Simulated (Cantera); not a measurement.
Standard-state values (1 bar) from the NASA 1993 polynomials, evaluated with Cantera. Values are per mole of reaction as written; species without (g) are pure solids or liquids, kept so even where they would boil at 1 bar.

Question: Between 425 and 925 K, where is each reaction favourable under standard conditions?
- 8 Li + 2 NO2(g) + 3 F2(g) = 4 Li2O + 2 NF3(g)

Answer: 
- 8 Li + 2 NO2(g) + 3 F2(g) = 4 Li2O + 2 NF3(g): ΔG° is -2450 kJ at 425 K and -2096 kJ at 925 K; it stays negative (K > 1). ΔH° is -2747 kJ and ΔS° -704 J/K at 925 K.
